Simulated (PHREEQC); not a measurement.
PHREEQC input (ion-association model, phreeqc.dat):

```
SOLUTION_MASTER_SPECIES
  Tma  Tma+  0  Tma  74.145  # tetramethylammonium, taken as a free cation
SOLUTION_SPECIES
  Tma+ = Tma+
    -log_k 0
    -gamma 4.0 0
SOLUTION 1
  temp 20
  units mol/kgw
  pH 7 charge
  Na 0.004
  B 0.031
  Cl 0.0001
  Tma 0.0001
  P 0.016
END
```

Output (species under 1e-08 mol/kgw left out):

```
Initial solution 1.

-----------------------------Solution composition------------------------------

	Elements           Molality       Moles

	B                 3.100e-02   3.100e-02
	Cl                1.000e-04   1.000e-04
	Na                4.000e-03   4.000e-03
	P                 1.600e-02   1.600e-02
	Tma               1.000e-04   1.000e-04

----------------------------Description of solution----------------------------

                                       pH  =   2.284      Charge balance
                                       pe  =   4.000
    Specific Conductance (µS/cm,  20°C)  = 2074
                        Density (g/cm³)  =   0.99996
                               Volume (L)  =   1.00362
                        Activity of water  =   0.999
                 Ionic strength (mol/kgw)  =   9.786e-03
                       Mass of water (kg)  =   1.000e+00
                 Total alkalinity (eq/kg)  =  -1.200e-02
                       Temperature (°C)  =  20.00
                  Electrical balance (eq)  =  -4.425e-13
 Percent error, 100*(Cat-|An|)/(Cat+|An|)  =  -0.00
                               Iterations  =  10
                                  Total H  = 1.111494e+02
                                  Total O  = 5.566322e+01

----------------------------Distribution of species----------------------------

                                               Log       Log       Log    mole V
   Species          Molality    Activity  Molality  Activity     Gamma  cm³/mol

   H+              5.686e-03   5.201e-03    -2.245    -2.284    -0.039      0.00
   H2O             5.551e+01   9.990e-01     1.744    -0.000     0.000     18.05
B             3.100e-02
   H3BO3           3.100e-02   3.107e-02    -1.509    -1.508     0.001     38.83
Cl            1.000e-04
   Cl-             1.000e-04   9.024e-05    -4.000    -4.045    -0.045     17.97
Na            4.000e-03
   Na+             4.000e-03   3.620e-03    -2.398    -2.441    -0.043     -1.66
P             1.600e-02
   H2PO4-          9.686e-03   8.781e-03    -2.014    -2.056    -0.043     33.39
   H3PO4           6.314e-03   6.328e-03    -2.200    -2.199     0.001     47.12
   HPO4-2          1.515e-07   1.019e-07    -6.820    -6.992    -0.172      7.10
Tma           1.000e-04
   Tma+            1.000e-04   9.030e-05    -4.000    -4.044    -0.044     (0)

------------------------------Saturation indices-------------------------------

  Phase               SI** log IAP   log K(293 K,   1 atm)

  H2(g)           -12.61    -15.70   -3.09  H2
  H2O(g)           -1.63     -0.00    1.63  H2O
  Halite           -8.05     -6.49    1.57  NaCl
  O2(g)           -59.78    -62.63   -2.85  O2

**For a gas, SI = log10(fugacity). Fugacity = pressure * phi / 1 atm.
  For ideal gases, phi = 1.
```

Precipitation was switched off in this run. (CH3)4N+ isn't in the database: it is added as a free cation with an ion size of 4 Å. Rows of some solids may be left out of the saturation table. The pe isn't typed and stays at its default of 4, so the indices of metals, sulfur and redox gases mean little.
